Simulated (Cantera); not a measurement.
Standard-state values (1 bar) from the NASA 1993 polynomials, evaluated with Cantera. Values are per mole of reaction as written; species without (g) are pure solids or liquids, kept so even where they would boil at 1 bar. ZrN: taken at fixed stoichiometry.

ZrO2 + 4 ZrN ⇌ 5 Zr + 2 N2O(g), with ΔH° = 2721.6 kJ and ΔS° = 428.2 J/K at 300 K.

Problem. How far is the shortcut ΔG° ≈ ΔH°(300 K) − T·ΔS°(300 K) from the full temperature-dependent value at 1373, 1523, 1673, 1823, 1973 K?

Solution. 
```json
[
 {"T (K)": "1373", "shortcut (kJ)": "2133.7", "full (kJ)": "2156.8", "difference (kJ)": "-23.1", "difference in log10 K": "0.88", "condensed phases": "ZrO2(monoclinic), ZrN(s), Zr(β)"},
 {"T (K)": "1523", "shortcut (kJ)": "2069.5", "full (kJ)": "2096.8", "difference (kJ)": "-27.3", "difference in log10 K": "0.94", "condensed phases": "ZrO2(tetragonal), ZrN(s), Zr(β)"},
 {"T (K)": "1673", "shortcut (kJ)": "2005.3", "full (kJ)": "2037.6", "difference (kJ)": "-32.4", "difference in log10 K": "1.01", "condensed phases": "ZrO2(tetragonal), ZrN(s), Zr(β)"},
 {"T (K)": "1823", "shortcut (kJ)": "1941.0", "full (kJ)": "1979.0", "difference (kJ)": "-37.9", "difference in log10 K": "1.09", "condensed phases": "ZrO2(tetragonal), ZrN(s), Zr(β)"},
 {"T (K)": "1973", "shortcut (kJ)": "1876.8", "full (kJ)": "1920.6", "difference (kJ)": "-43.8", "difference in log10 K": "1.16", "condensed phases": "ZrO2(tetragonal), ZrN(s), Zr(β)"}
]
```
The shortcut ignores heat capacities and the phase changes listed.
